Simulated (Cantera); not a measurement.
Cantera run:

```python
import numpy as np
import cantera as ct

gas_names = [...]  # 123 gases of nasa_gas.yaml made of C, H, O, Si
cond_names = """
    C(gr) C6H6(L) C7H8(L) C8H18(L),n-octa H2O(s) H2O(L) Si(cr) Si(L) SiC(b) SiO2(Lqz) SiO2(hqz) SiO2(L)
""".split()


# ... load() reads the species with a 1 bar reference pressure and builds the phases ...
atoms = {
    'SiO2': {'Si': 1, 'O': 2},
    'C': {'C': 1},
    'CO': {'C': 1, 'O': 1},
    'CH4': {'C': 1, 'H': 4},
}
top_T = {'C(gr)': 4500, 'SiC(b)': 3050}  # K; cautious upper limits of use, not melting points


# ... equilibrate(T, P, feed) seeds the gas with the atoms and calls Mixture.equilibrate('TP', solver="vcs", rtol=1e-11, max_steps=5000) ...
results = []
feed = {'SiO2': 1, 'C': 0.95, 'CO': 1.6, 'CH4': 1.7}  # mol
for P in [10, 32, 100, 320, 1000, 3200, 10000, 32000, 100000, 320000, 1000000]:
    for T in [1673, 1723, 1773, 1823, 1873, 1923, 1973, 2023, 2073, 2123, 2173, 2223, 2273, 2323]:
        mix = equilibrate(T, P, feed)
        results.append((T, P, feed, dict(zip(mix.species_names, mix.species_moles))))

for T, P, feed, n in results:
    print(f"{T:7g} {P:10.4g}  " + (" + ".join(c for c in cond_names if n.get(c, 0) > 1e-12) or "gas only"))
```

Output:

```
   1673         10  SiC(b)
   1723         10  SiC(b)
   1773         10  SiC(b)
   1823         10  SiC(b)
   1873         10  SiC(b)
   1923         10  SiC(b)
   1973         10  SiC(b)
   2023         10  SiC(b)
   2073         10  C(gr) + SiC(b)
   2123         10  C(gr)
   2173         10  C(gr)
   2223         10  C(gr)
   2273         10  C(gr)
   2323         10  C(gr)
   1673         32  SiC(b)
   1723         32  SiC(b)
   1773         32  SiC(b)
   1823         32  SiC(b)
   1873         32  SiC(b)
   1923         32  SiC(b)
   1973         32  SiC(b)
   2023         32  SiC(b)
   2073         32  SiC(b)
   2123         32  C(gr) + SiC(b)
   2173         32  C(gr) + SiC(b)
   2223         32  C(gr)
   2273         32  C(gr)
   2323         32  C(gr)
   1673        100  SiC(b)
   1723        100  SiC(b)
   1773        100  SiC(b)
   1823        100  SiC(b)
   1873        100  SiC(b)
   1923        100  SiC(b)
   1973        100  SiC(b)
   2023        100  SiC(b)
   2073        100  SiC(b)
   2123        100  SiC(b)
   2173        100  SiC(b)
   2223        100  C(gr) + SiC(b)
   2273        100  C(gr)
   2323        100  C(gr)
   1673        320  SiC(b)
   1723        320  SiC(b)
   1773        320  SiC(b)
   1823        320  SiC(b)
   1873        320  SiC(b)
   1923        320  SiC(b)
   1973        320  SiC(b)
   2023        320  SiC(b)
   2073        320  SiC(b)
   2123        320  SiC(b)
   2173        320  SiC(b)
   2223        320  SiC(b)
   2273        320  SiC(b)
   2323        320  C(gr) + SiC(b)
   1673       1000  SiC(b)
   1723       1000  SiC(b)
   1773       1000  SiC(b)
   1823       1000  SiC(b)
   1873       1000  SiC(b)
   1923       1000  SiC(b)
   1973       1000  SiC(b)
   2023       1000  SiC(b)
   2073       1000  SiC(b)
   2123       1000  SiC(b)
   2173       1000  SiC(b)
   2223       1000  SiC(b)
   2273       1000  SiC(b)
   2323       1000  SiC(b)
   1673       3200  SiC(b)
   1723       3200  SiC(b)
   1773       3200  SiC(b)
   1823       3200  SiC(b)
   1873       3200  SiC(b)
   1923       3200  SiC(b)
   1973       3200  SiC(b)
   2023       3200  SiC(b)
   2073       3200  SiC(b)
   2123       3200  SiC(b)
   2173       3200  SiC(b)
   2223       3200  SiC(b)
   2273       3200  SiC(b)
   2323       3200  SiC(b)
   1673      1e+04  SiC(b) + SiO2(hqz)
   1723      1e+04  SiC(b)
   1773      1e+04  SiC(b)
   1823      1e+04  SiC(b)
   1873      1e+04  SiC(b)
   1923      1e+04  SiC(b)
   1973      1e+04  SiC(b)
   2023      1e+04  SiC(b)
   2073      1e+04  SiC(b)
   2123      1e+04  SiC(b)
   2173      1e+04  SiC(b)
   2223      1e+04  SiC(b)
   2273      1e+04  SiC(b)
   2323      1e+04  SiC(b)
   1673    3.2e+04  SiC(b) + SiO2(hqz)
   1723    3.2e+04  SiC(b) + SiO2(L)
   1773    3.2e+04  SiC(b) + SiO2(L)
   1823    3.2e+04  SiC(b)
   1873    3.2e+04  SiC(b)
   1923    3.2e+04  SiC(b)
   1973    3.2e+04  SiC(b)
   2023    3.2e+04  SiC(b)
   2073    3.2e+04  SiC(b)
   2123    3.2e+04  SiC(b)
   2173    3.2e+04  SiC(b)
   2223    3.2e+04  SiC(b)
   2273    3.2e+04  SiC(b)
   2323    3.2e+04  SiC(b)
   1673      1e+05  C(gr) + SiO2(hqz)
   1723      1e+05  C(gr) + SiC(b) + SiO2(L)
   1773      1e+05  SiC(b) + SiO2(L)
   1823      1e+05  SiC(b) + SiO2(L)
   1873      1e+05  SiC(b)
   1923      1e+05  SiC(b)
   1973      1e+05  SiC(b)
   2023      1e+05  SiC(b)
   2073      1e+05  SiC(b)
   2123      1e+05  SiC(b)
   2173      1e+05  SiC(b)
   2223      1e+05  SiC(b)
   2273      1e+05  SiC(b)
   2323      1e+05  SiC(b)
   1673    3.2e+05  C(gr) + SiO2(hqz)
   1723    3.2e+05  C(gr) + SiO2(L)
   1773    3.2e+05  C(gr) + SiO2(L)
   1823    3.2e+05  C(gr) + SiC(b) + SiO2(L)
   1873    3.2e+05  SiC(b) + SiO2(L)
   1923    3.2e+05  SiC(b) + SiO2(L)
   1973    3.2e+05  SiC(b)
   2023    3.2e+05  SiC(b)
   2073    3.2e+05  SiC(b)
   2123    3.2e+05  SiC(b)
   2173    3.2e+05  SiC(b)
   2223    3.2e+05  SiC(b)
   2273    3.2e+05  SiC(b)
   2323    3.2e+05  SiC(b)
   1673      1e+06  C(gr) + SiO2(hqz)
   1723      1e+06  C(gr) + SiO2(L)
   1773      1e+06  C(gr) + SiO2(L)
   1823      1e+06  C(gr) + SiO2(L)
   1873      1e+06  C(gr) + SiO2(L)
   1923      1e+06  C(gr) + SiC(b) + SiO2(L)
   1973      1e+06  SiC(b) + SiO2(L)
   2023      1e+06  SiC(b) + SiO2(L)
   2073      1e+06  SiC(b) + SiO2(L)
   2123      1e+06  SiC(b)
   2173      1e+06  SiC(b)
   2223      1e+06  SiC(b)
   2273      1e+06  SiC(b)
   2323      1e+06  SiC(b)
```

Method: chemical equilibrium by Gibbs-energy minimisation in Cantera with the NASA 1993 tables (ideal gas, pure condensed phases). Mutual solubility and eutectic melting of coexisting phases are not modelled. The tables hold silica as quartz up to 1696 K and as liquid above; real silica turns to tridymite and cristobalite and melts near 1996 K.
